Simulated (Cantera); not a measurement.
Stirred combustor or abatement burner

A perfectly stirred reactor is fed with C₂H₄ : O₂ : N₂ = 1 : 3.75 : 9.75 (molar parts), equivalence ratio 0.80, at 0.290 bar; it is adiabatic with a 600 K inlet, and is followed from long to short residence time, starting on the burning branch (τ in s: 0.024, 0.01, 0.0046, 0.002, 0.00089, 0.00039, 0.00017, 7.5e-05, 3.3e-05, 1.5e-05).

Computed with Cantera and GRI-Mech 3.0 (53 species, 325 reactions). GRI-Mech 3.0 was tuned for natural gas; its chemistry of ethylene as a main component is partial and can be far from experiment.

| τ (s) | T (K) | x C₂H₄ | x O₂ | x O | x CO | x CH₂ | x C₂H₆ |
|---|---|---|---|---|---|---|---|
| 0.024 | 2452 | 2.90e-6 | 0.0605 | 0.00803 | 0.0335 | 2.50e-7 | <1e-12 |
| 0.010 | 2394 | 6.20e-6 | 0.0632 | 0.00988 | 0.0373 | 5.01e-7 | <1e-12 |
| 0.0046 | 2317 | 1.19e-5 | 0.0657 | 0.0123 | 0.0415 | 8.72e-7 | 1.15e-12 |
| 0.0020 | 2226 | 2.45e-5 | 0.0680 | 0.0152 | 0.0459 | 1.57e-6 | 3.74e-12 |
| 0.00089 | 2145 | 5.18e-5 | 0.0702 | 0.0174 | 0.0495 | 2.91e-6 | 1.35e-11 |
| 0.00039 | 2077 | 0.000117 | 0.0729 | 0.0186 | 0.0535 | 5.82e-6 | 6.05e-11 |
| 0.00017 | 2017 | 0.000291 | 0.0779 | 0.0181 | 0.0597 | 1.27e-5 | 3.69e-10 |
| 7.5e-5 | 1942 | 0.000850 | 0.0888 | 0.0145 | 0.0712 | 3.02e-5 | 4.03e-9 |
| 3.3e-5 | 600 | 0.0690 | 0.259 | <1e-12 | <1e-12 | <1e-12 | <1e-12 |
| 1.5e-5 | 600 | 0.0690 | 0.259 | <1e-12 | <1e-12 | <1e-12 | <1e-12 |
x: mole fraction; the columns are a selection and need not sum to one.
